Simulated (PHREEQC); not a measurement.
PHREEQC input (ion-association model, phreeqc.dat):

```
SOLUTION 1
  temp 17
  units mol/kgw
  pH 7 charge
END
SELECTED_OUTPUT 1
  -reset false
  -pH true
  -pe true
  -ionic_strength true
  -water true
  -totals C Si C(-4) C(4)
  -molalities H+ H4SiO4 CO3-2 OH- O2 HCO3- CO2 (CO2)2 H3SiO4- H2SiO4-2
  -equilibrium_phases SiO2(a)
PRINT
  -reset false
USE solution 1
EQUILIBRIUM_PHASES 1
  SiO2(a) 0 0.1
  O2(g) -0.68 10
  CO2(g) -5 10
END
# ... the last block is repeated for the other 10 points of log pCO2 (atm)
```

Selected output (columns that matter, 9 of 11 rows; log pCO2 (atm) added in front):

```
log pCO2 (atm)	pH	mu	C	Si	m_H+	m_H4SiO4	m_OH-	m_CO2	SiO2(a)
-5	6.2234	5.9844e-07	7.1199e-07	0.0016621	5.9842e-07	0.0016618	8.9752e-09	4.2848e-07	0.098338
-4.5	6.0702	8.5162e-07	1.9852e-06	0.001662	8.5159e-07	0.0016618	6.3092e-09	1.355e-06	0.098338
-4	5.8627	1.3736e-06	5.521e-06	0.001662	1.3736e-06	0.0016618	3.9138e-09	4.2848e-06	0.098338
-3	5.3832	4.1477e-06	4.695e-05	0.0016619	4.1477e-06	0.0016618	1.2987e-09	4.2848e-05	0.098338
-2.5	5.1349	7.3536e-06	0.00014282	0.0016618	7.3536e-06	0.0016618	7.3366e-10	0.00013549	0.098338
-2	4.8854	1.3074e-05	0.00044152	0.0016618	1.3074e-05	0.0016618	4.135e-10	0.00042845	0.098338
-1	4.3857	4.1443e-05	0.0043241	0.0016616	4.1443e-05	0.0016616	1.3128e-10	0.0042822	0.098339
-0.5	4.1361	7.3818e-05	0.013603	0.001661	7.3818e-05	0.001661	7.4048e-11	0.013524	0.098339
0	3.887	0.00013138	0.042772	0.0016594	0.00013138	0.0016593	4.185e-11	0.04259	0.098341
```
